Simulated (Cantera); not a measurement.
Dilute partial oxidation

An isothermal, constant-pressure homogeneous reactor starts with 0.496 % C2H4, 0.218 % O2, 99.3 % N2, equivalence ratio 6.8, at 1200 K and 17.0 bar.

Detailed kinetics in Cantera: GRI-Mech 3.0 (53 species, 325 reactions). GRI-Mech 3.0 was tuned for natural gas; its chemistry of ethylene as a main component is partial and can be far from experiment. GRI-Mech 3.0 stops at C3 and has no aromatics, soot or wall deposition, so with more carbon than oxygen in the feed, carbon stays in small species such as C2H2 where larger ones or solid carbon would form. The pressure lies above the range GRI-Mech 3.0 was tuned for (to about 10 atm).

| t (s) | x C2H4 | x O2 | x CH2 | x N2O | x CH2O | x C2H |
|---|---|---|---|---|---|---|
| 2.00e-5 | 0.00496 | 0.00218 | <1e-12 | <1e-12 | 1.49e-12 | <1e-12 |
| 9.35e-5 | 0.00496 | 0.00218 | <1e-12 | <1e-12 | 2.24e-11 | <1e-12 |
| 0.000437 | 0.00496 | 0.00218 | <1e-12 | <1e-12 | 3.34e-9 | <1e-12 |
| 0.00205 | 0.00328 | 0.000701 | 8.90e-9 | 6.74e-9 | 0.000104 | 1.11e-10 |
| 0.00956 | 0.00259 | 0.000111 | 1.35e-9 | 9.70e-9 | 2.43e-5 | 1.19e-11 |
| 0.0447 | 0.00224 | 1.27e-5 | 3.10e-10 | 9.16e-9 | 3.04e-6 | 2.75e-12 |
| 0.209 | 0.00183 | 4.19e-7 | 4.08e-11 | 5.56e-9 | 1.57e-7 | 1.44e-12 |
| 0.978 | 0.00135 | 1.75e-10 | <1e-12 | 6.17e-10 | 1.39e-9 | 1.11e-12 |
| 4.57 | 0.00111 | <1e-12 | <1e-12 | <1e-12 | 6.18e-10 | 1.06e-12 |
| 21.4 | 0.000995 | <1e-12 | <1e-12 | <1e-12 | 7.12e-10 | <1e-12 |
| 100 | 0.000782 | <1e-12 | <1e-12 | <1e-12 | 8.65e-10 | <1e-12 |
x: mole fraction; the columns are a selection and need not sum to one.

Equilibrium at this temperature and pressure: C2H4 7.03e-5, O2 <1e-12, CH2 <1e-12, N2O <1e-12, CH2O 1.47e-10, C2H <1e-12 (gas phase only).
